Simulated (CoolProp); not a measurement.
A single-stage vapour-compression cycle with the fluid: evaporating at 208.15 K (dew point), condensing at 234.15 K (bubble point), superheat 5 K, subcooling 5 K, compressor efficiency 0.65, no pressure losses. The same conditions are run with several fluids, on thermodynamics alone (safety and materials aside).

Computed with CoolProp (reference Helmholtz-energy equation of state of each fluid (hydrogen chloride: Thol 2018; propane: Lemmon 2009; chlorine: Thol 2021; R13: Platzer 1990; R1234yf: Lemmon 2022; ammonia: Gao 2020)). The equations of Platzer and Polt are older, rougher fits.

| fluid | cooling COP | pressure ratio | discharge temperature (K) | refrigerating effect (kJ/kg) | volumetric capacity (kJ/m³) |
|---|---|---|---|---|---|
| hydrogen chloride | 4.54 | 2.84 | 319.9 | 390 | 2370 |
| propane | 4.86 | (withheld) | 273.3 | 409 | (withheld) |
| chlorine | 4.57 | 3.95 | 346.2 | 286 | 236 |
| R13 | 4.70 | 2.77 | 264.5 | 124 | 1760 |
| R1234yf | 4.88 | 4.23 | 261.8 | 178 | 179 |
| ammonia | 4.50 | 4.85 | 359.7 | (withheld) | 207 |

**Question.** Fill in the missing entries.

**Answer.** 
- propane, pressure ratio: 3.57
- propane, volumetric capacity (kJ/m³): 336
- ammonia, refrigerating effect (kJ/kg): 1380
